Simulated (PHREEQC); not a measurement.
Predominance of As at 25 °C: total As 0.0004 mol/kgw, C(4) 0.0036, in an inert sodium salt; pH is set by adding NaOH or an inert acid, and the ionic strength runs from 0.022 to 0.17 mol/kgw over the map. No CO2 enters from the air. The second axis is pe, inside the stability field of water, with full redox equilibrium; C(-4) is shut off. Solids allowed: Arsenolite, As_native. Others were left out.  Each point names the form that holds most of the As.

Computed with PHREEQC (ion-association model, wateq4f.dat).

Question: At pe = 7, how does the predominant form change with pH (grid from 1 to 13, step 1)?

Answer: H3AsO3 (aq) at pH 1 to 2; H2AsO4- at pH 3 to 6; HAsO4-2 at pH 7 to 11; AsO4-3 at pH 12 to 13.

Question: At pe = 14, how does the predominant form change with pH (grid from 1 to 6, step 1)?

Answer: H3AsO4 (aq) at pH 1 to 2; H2AsO4- at pH 3 to 6.

Phases and species missing from the database can't appear, and slow reactions may keep a real system off this map.
